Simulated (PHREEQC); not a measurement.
PHREEQC input (ion-association model, wateq4f.dat):

```
SOLUTION 1
  temp 77
  units mol/kgw
  pH 7 charge
  Se(6) 0.014
  S(6) 0.02
  Cl 0.7
  Ca 0.35
END
```

Output:

```
Initial solution 1.

-----------------------------Solution composition------------------------------

	Elements           Molality       Moles

	Ca                3.500e-01   3.500e-01
	Cl                7.000e-01   7.000e-01
	S(6)              2.000e-02   2.000e-02
	Se(6)             1.400e-02   1.400e-02

----------------------------Description of solution----------------------------

                                       pH  =   1.475      Charge balance
                                       pe  =   4.000
                        Activity of water  =   0.981
                 Ionic strength (mol/kgw)  =   1.077e+00
                       Mass of water (kg)  =   1.000e+00
                 Total alkalinity (eq/kg)  =  -6.800e-02
                       Temperature (°C)  =  77.00
                  Electrical balance (eq)  =  -1.969e-13
 Percent error, 100*(Cat-|An|)/(Cat+|An|)  =  -0.00
                               Iterations  =   9
                                  Total H  = 1.110804e+02
                                  Total O  = 5.564222e+01

----------------------------Distribution of species----------------------------

                                               Log       Log       Log    mole V
   Species          Molality    Activity  Molality  Activity     Gamma  cm³/mol

   H+              4.638e-02   3.346e-02    -1.334    -1.475    -0.142      0.00
   OH-             1.152e-11   6.266e-12   -10.939   -11.203    -0.264     (0)
   H2O             5.551e+01   9.810e-01     1.744    -0.008     0.000     18.50
Ca            3.500e-01
   Ca+2            3.397e-01   7.134e-02    -0.469    -1.147    -0.678     (0)
   CaSO4           5.712e-03   7.319e-03    -2.243    -2.136     0.108     (0)
   CaHSO4+         4.553e-03   3.570e-03    -2.342    -2.447    -0.106     (0)
   CaOH+           5.372e-13   3.471e-13   -12.270   -12.460    -0.190     (0)
Cl            7.000e-01
   Cl-             7.000e-01   3.953e-01    -0.155    -0.403    -0.248     (0)
H(0)          7.963e-15
   H2              3.981e-15   5.102e-15   -14.400   -14.292     0.108     (0)
O(0)          0.000e+00
   O2              0.000e+00   0.000e+00   -49.630   -49.523     0.108     (0)
S(6)          2.000e-02
   HSO4-           7.043e-03   4.162e-03    -2.152    -2.381    -0.228     (0)
   CaSO4           5.712e-03   7.319e-03    -2.243    -2.136     0.108     (0)
   CaHSO4+         4.553e-03   3.570e-03    -2.342    -2.447    -0.106     (0)
   SO4-2           2.692e-03   3.400e-04    -2.570    -3.468    -0.899     (0)
Se(6)         1.400e-02
   HSeO4-          1.003e-02   7.863e-03    -1.999    -2.104    -0.106     (0)
   SeO4-2          3.972e-03   1.502e-03    -2.401    -2.823    -0.422     (0)

------------------------------Saturation indices-------------------------------

  Phase               SI** log IAP   log K(350 K,   1 atm)

  Gypsum            0.09     -4.63   -4.73  CaSO4:2H2O
  H2(g)           -10.95    -14.29   -3.34  H2
  H2O(g)           -0.37     -0.01    0.36  H2O
  O2(g)           -46.42    -49.52   -3.10  O2
  Portlandite     -17.64      1.79   19.43  Ca(OH)2

**For a gas, SI = log10(fugacity). Fugacity = pressure * phi / 1 atm.
  For ideal gases, phi = 1.
```

No solid was allowed to form. Examples of supersaturated solids here: Gypsum. Others may be too. The ionic strength is past about 0.7 mol/kgw, beyond the range of this activity model, so the values are rough. Complexes and solids missing from the database can't appear. Constants without temperature data keep their 25 °C values here. Rows of some solids may be left out of the saturation table. The pe isn't typed and stays at its default of 4, so the indices of metals, sulfur and redox gases mean little. Solids whose constants lack an enthalpy keep their 25 °C log K in the table.
